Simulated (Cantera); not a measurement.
Reactions in the system N-O-Ti

Cantera with NASA thermochemical tables; ideal gases at 1 bar, condensed phases pure. Values are per mole of reaction as written; species without (g) are pure solids or liquids, kept so even where they would boil at 1 bar. TiO: taken at fixed stoichiometry.

4 TiO + 3 NO2(g) = Ti4O7 + 3 NO(g)

```csv
T (K),ΔH° (kJ),ΔS° (J/K),ΔG° (kJ),log10 K,condensed phases
1625,-1076.2,-23.2,-1038.6,33.38,"TiO(s), Ti4O7(s)"
1675,-1078.0,-24.2,-1037.4,32.35,"TiO(s), Ti4O7(s)"
1725,-1079.8,-25.3,-1036.1,31.37,"TiO(s), Ti4O7(s)"
1775,-1081.9,-26.5,-1034.8,30.45,"TiO(s), Ti4O7(s)"
1825,-1084.1,-27.7,-1033.5,29.58,"TiO(s), Ti4O7(s)"
1875,-1086.4,-29.0,-1032.1,28.75,"TiO(s), Ti4O7(s)"
1925,-1088.9,-30.3,-1030.6,27.96,"TiO(s), Ti4O7(s)"
1975,-864.3,84.9,-1031.9,27.29,"TiO(s), Ti4O7(l)"
2025,-1031.9,2.1,-1036.0,26.72,"TiO(l), Ti4O7(l)"
2075,-1030.1,2.9,-1036.1,26.08,"TiO(l), Ti4O7(l)"
2125,-1028.3,3.8,-1036.3,25.47,"TiO(l), Ti4O7(l)"
```

Ti2O3 + O(g) = 2 TiO2

```
T (K)  ΔH° (kJ)  ΔS° (J/K)  ΔG° (kJ)  log10 K        condensed phases
-----  --------  ---------  --------  -------  ----------------------
1625     -641.4     -167.9    -368.6    11.85  Ti2O3(s), TiO2(rutile)
1675     -642.2     -168.4    -360.2    11.23  Ti2O3(s), TiO2(rutile)
1725     -643.1     -168.9    -351.8    10.65  Ti2O3(s), TiO2(rutile)
1775     -643.9     -169.4    -343.3    10.10  Ti2O3(s), TiO2(rutile)
1825     -644.7     -169.8    -334.8     9.58  Ti2O3(s), TiO2(rutile)
1875     -645.6     -170.3    -326.3     9.09  Ti2O3(s), TiO2(rutile)
1925     -646.4     -170.7    -317.8     8.62  Ti2O3(s), TiO2(rutile)
1975     -647.2     -171.1    -309.3     8.18  Ti2O3(s), TiO2(rutile)
2025     -648.1     -171.5    -300.7     7.76  Ti2O3(s), TiO2(rutile)
2075     -648.9     -171.9    -292.1     7.35  Ti2O3(s), TiO2(rutile)
2125     -754.3     -221.8    -283.0     6.96  Ti2O3(l), TiO2(rutile)
```
